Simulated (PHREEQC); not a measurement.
PHREEQC input (ion-association model, phreeqc.dat):

```
SOLUTION 1
  temp 40
  units mmol/kgw
  pH 7 charge
END
USE solution 1
INCREMENTAL_REACTIONS true
KINETICS 1
  Quartz
    -formula SiO2
    -m0 2.9
    -parms 1.8 1
  -steps 1.875e+07 1.875e+07 1.875e+07 1.875e+07 1.875e+07 1.875e+07 1.87e+07 1.88e+07 1.88e+07 1.87e+07 1.87e+07 1.88e+07 1.88e+07 1.87e+07 1.87e+07 1.88e+07
  -cvode true
EQUILIBRIUM_PHASES 1
  CO2(g) -0.5 10
  O2(g) -0.68 10
SELECTED_OUTPUT 1
  -reset false
  -pH true
  -pe true
  -ionic_strength true
  -water true
  -kinetic_reactants Quartz
  -totals C Si C(-4) C(4)
  -molalities H+ H4SiO4 CO3-2 OH- O2 HCO3- CO2 (CO2)2 H3SiO4- H2SiO4-2
  -saturation_indices Quartz
PRINT
  -reset false
END
```

Selected output (columns that matter, 16 of 16 rows; time (s) added in front):

```
time (s)	mu	Si	m_H4SiO4	m_OH-	si_Quartz	k_Quartz	dk_Quartz
1.875e+07	6.2012e-05	1.0948e-05	1.0948e-05	4.8102e-10	-1.1904	2.9	-1.0948e-05
3.75e+07	6.2012e-05	2.119e-05	2.119e-05	4.8102e-10	-0.9036	2.9	-1.0242e-05
5.625e+07	6.2012e-05	3.0771e-05	3.0771e-05	4.8102e-10	-0.7416	2.9	-9.581e-06
7.5e+07	6.2012e-05	3.9734e-05	3.9734e-05	4.8102e-10	-0.6306	2.9	-8.9629e-06
9.375e+07	6.2012e-05	4.8119e-05	4.8118e-05	4.8102e-10	-0.5475	2.9	-8.3845e-06
1.125e+08	6.2012e-05	5.5962e-05	5.5962e-05	4.8102e-10	-0.4819	2.8999	-7.8435e-06
1.312e+08	6.2012e-05	6.3281e-05	6.328e-05	4.8102e-10	-0.4285	2.8999	-7.3184e-06
1.5e+08	6.2012e-05	7.0163e-05	7.0163e-05	4.8102e-10	-0.3837	2.8999	-6.8828e-06
1.688e+08	6.2012e-05	7.6601e-05	7.6601e-05	4.8102e-10	-0.3455	2.8999	-6.4374e-06
1.875e+08	6.2012e-05	8.2591e-05	8.259e-05	4.8102e-10	-0.3128	2.8999	-5.9899e-06
2.062e+08	6.2012e-05	8.8195e-05	8.8195e-05	4.8102e-10	-0.2843	2.8999	-5.6042e-06
2.25e+08	6.2012e-05	9.3466e-05	9.3466e-05	4.8102e-10	-0.2591	2.8999	-5.2712e-06
2.438e+08	6.2012e-05	9.8396e-05	9.8396e-05	4.8102e-10	-0.2368	2.8999	-4.9301e-06
2.625e+08	6.2012e-05	0.00010298	0.00010298	4.8102e-10	-0.217	2.8999	-4.5872e-06
2.812e+08	6.2012e-05	0.00010728	0.00010728	4.8102e-10	-0.1993	2.8999	-4.292e-06
3e+08	6.2012e-05	0.00011131	0.00011131	4.8101e-10	-0.1832	2.8999	-4.0366e-06
```

Constants without temperature data keep their 25 °C values here.
